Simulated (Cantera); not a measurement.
## Reactions in the system H-O-Ti

Source: NASA polynomial tables (part measured, part estimated), evaluated in Cantera. Values are per mole of reaction as written; species without (g) are pure solids or liquids, kept so even where they would boil at 1 bar. TiO: taken at fixed stoichiometry.

Ti + H₂O(g) → TiO + H₂(g)

```
T (K)  ΔH° (kJ)  ΔS° (J/K)  ΔG° (kJ)  log10 K
-----  --------  ---------  --------  -------
300      -300.8      -54.0    -284.6    49.56
400      -299.6      -50.6    -279.4    36.48
475      -298.6      -48.2    -275.7    30.32
550      -297.5      -46.0    -272.2    25.85
625      -296.3      -44.0    -268.8    22.46
700      -295.1      -42.3    -265.5    19.82
775      -294.0      -40.7    -262.4    17.69
850      -292.8      -39.2    -259.4    15.94
925      -291.6      -37.9    -256.6    14.49
1000     -290.4      -36.7    -253.8    13.25
1075     -289.4      -35.7    -251.1    12.20
1150     -288.7      -35.1    -248.4    11.28
```
